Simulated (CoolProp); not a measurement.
The fluid at 200.79 K and 11.3 MPa (liquid) is heated at constant pressure to 242.2 K. The same conditions are run with several fluids, on thermodynamics alone (safety and materials aside).

Values from CoolProp's reference Helmholtz-energy equation of state of each fluid (R1234ze(E): Thol 2016; toluene: Lemmon 2006; acetone: Lemmon 2006; R22: Kamei 1995; propane: Lemmon 2009).

Problem. Rank R1234ze(E), toluene, acetone, R22, propane by heat (kJ/kg), highest first.

Solution. propane (89.7), acetone (83.3), toluene (62.3), R1234ze(E) (50.7), R22 (43.9)

```csv
fluid,final density (kg/m³)
R1234ze(E),1350
toluene,920
acetone,853
R22,1410
propane,581
```
